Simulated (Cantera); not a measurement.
Input (Python, Cantera):

```python
import numpy as np
import cantera as ct

gas = ct.Solution("gri30.yaml")


def delay(T, t_max=10):
    gas.TPX = T, 100000, {'C2H4': 1, 'O2': 1.43, 'N2': 5.37}
    reactor = ct.IdealGasConstPressureReactor(gas, clone=False)
    net = ct.ReactorNet([reactor])
    net.rtol, net.atol = 1e-8, 1e-16
    while net.time < t_max:
        t_old, T_old = net.time, reactor.T
        net.step()
        if reactor.T > T + 400:  # ignition: a rise of 400 K
            return t_old + (T + 400 - T_old) / (reactor.T - T_old) * (net.time - t_old)
    return np.nan


taus = []
for T in [1100, 1200, 1300, 1400, 1500, 1600, 1700, 1800]:
    taus.append(delay(T))
    print(f"T0 = {T:6g} K   tau = {taus[-1]:.4e} s")
```

Result:

```
T0 =   1100 K   tau = 1.0887e-02 s
T0 =   1200 K   tau = 5.8732e-04 s
T0 =   1300 K   tau = 1.0329e-04 s
T0 =   1400 K   tau = 4.5333e-05 s
T0 =   1500 K   tau = 2.6942e-05 s
T0 =   1600 K   tau = 1.8330e-05 s
T0 =   1700 K   tau = 1.3473e-05 s
T0 =   1800 K   tau = 1.0400e-05 s
```

Model: GRI-Mech 3.0 (53 species, 325 reactions), integrated in Cantera. GRI-Mech 3.0 was tuned for natural gas; its chemistry of ethylene as a main component is partial and can be far from experiment.
